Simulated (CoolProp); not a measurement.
A single-stage vapour-compression cycle with acetone: evaporating at 289.15 K (dew point), condensing at 320.15 K (bubble point), superheat 0 K, subcooling 5 K, compressor efficiency 0.65, no pressure losses. Each further row changes one setting.

Values from CoolProp's reference Helmholtz-energy equation of state, Lemmon 2006. It is a short technical equation, of lower accuracy than the large ones.

| case | cooling COP | pressure ratio | discharge temperature (K) | refrigerating effect (kJ/kg) | volumetric capacity (kJ/m³) |
|---|---|---|---|---|---|
| as stated | 5.73 | 3.58 | 353.2 | 487 | 247 |
| evaporating temperature 294.15 K | 7.04 | 2.85 | 347.0 | 493 | 309 |
| condensing temperature 315.15 K | 6.92 | 2.97 | 343.8 | 498 | 252 |
| subcooling 10 K | 5.86 | 3.58 | 353.2 | 498 | 252 |
| superheat 10 K | 5.68 | 3.58 | 364.0 | 501 | 244 |
| compressor efficiency 0.55 | 4.85 | 3.58 | 363.2 | 487 | 247 |
